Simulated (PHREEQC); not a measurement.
Part of a PHREEQC output (Pitzer model, pitzer.dat) (species under 1e-09 mol/kgw left out):

```
Initial solution 1.

-----------------------------Solution composition------------------------------

	Elements           Molality       Moles

	C(4)              3.500e-03   3.500e-03
	Cl                4.483e-01   4.483e-01
	Mg                2.200e-01   2.200e-01
	Na                1.530e-02   1.530e-02

----------------------------Description of solution----------------------------

                                       pH  =   9.687      Charge balance
                                       pe  =   4.000
    Specific Conductance (µS/cm,  20°C)  = 30775
                        Density (g/cm³)  =   1.01603
                               Volume (L)  =   1.00569
                        Activity of water  =   0.989
                 Ionic strength (mol/kgw)  =   6.695e-01
                       Mass of water (kg)  =   1.000e+00
                 Total alkalinity (eq/kg)  =   7.000e-03
                       Total CO2 (mol/kg)  =   3.500e-03
                       Temperature (°C)  =  20.00
                  Electrical balance (eq)  =   1.567e-11
 Percent error, 100*(Cat-|An|)/(Cat+|An|)  =   0.00
                               Iterations  =  17
                         Gamma iterations  =   4
                      Osmotic coefficient  =   0.88074
                         Density of water  =   0.99820
                                  Total H  = 1.110132e+02
                                  Total O  = 5.551711e+01

----------------------------Distribution of species----------------------------

                                                    MacInnes  MacInnes
                                MacInnes       Log       Log       Log    mole V
   Species          Molality    Activity  Molality  Activity     Gamma  cm³/mol

   OH-             8.285e-05   3.297e-05    -4.082    -4.482    -0.400     -2.89
   H2O             5.551e+01   9.892e-01     1.744    -0.005     0.000     18.05
C(4)          3.500e-03
   MgCO3           2.073e-03   2.073e-03    -2.683    -2.683     0.000    -17.08
   CO3-2           1.037e-03   4.200e-05    -2.984    -4.377    -1.392     -1.01
   HCO3-           3.903e-04   2.098e-04    -3.409    -3.678    -0.270     26.23
   CO2             9.480e-08   1.025e-07    -7.023    -6.989     0.034     34.19
Cl            4.483e-01
   Cl-             4.483e-01   2.817e-01    -0.348    -0.550    -0.202     18.60
Mg            2.200e-01
   Mg+2            2.176e-01   6.253e-02    -0.662    -1.204    -0.542    -20.28
   MgCO3           2.073e-03   2.073e-03    -2.683    -2.683     0.000    -17.08
   MgOH+           3.076e-04   2.999e-04    -3.512    -3.523    -0.011     (0)
Na            1.530e-02
   Na+             1.530e-02   1.139e-02    -1.815    -1.944    -0.128     -0.75

------------------------------Saturation indices-------------------------------

  Phase               SI** log IAP   log K(293 K,   1 atm)

  Bischofite       -6.99     -2.33    4.65  MgCl2:6H2O
  Brucite           0.77    -10.17  -10.94  Mg(OH)2
  CO2(g)           -5.58     -6.99   -1.41  CO2
  H2O(g)           -1.64     -0.00    1.63  H2O
  Halite           -4.06     -2.49    1.57  NaCl
  Magnesite         2.23     -5.58   -7.82  MgCO3
  MgCl2_2H2O      -17.29     -2.31   14.98  MgCl2:2H2O
  MgCl2_4H2O       -9.40     -2.32    7.08  MgCl2:4H2O
  Nahcolite        -5.27    -16.01  -10.74  NaHCO3
  Natron           -7.49     -8.31   -0.82  Na2CO3:10H2O
  Trona           -12.90    -24.28  -11.38  Na3H(CO3)2:2H2O

**For a gas, SI = log10(fugacity). Fugacity = pressure * phi / 1 atm.
  For ideal gases, phi = 1.
```

Q: What share of the C does its main species hold, and what mean charge does dissolved C carry?

A: MgCO3 holds 59 % of the C; over all its species the charge per C is -0.70.

Precipitation was switched off in this run. Examples of supersaturated solids here: Brucite, Magnesite (slow to form). Others may be too. Rows of some solids may be left out of the saturation table. The pe isn't typed and stays at its default of 4, so the indices of metals, sulfur and redox gases mean little.
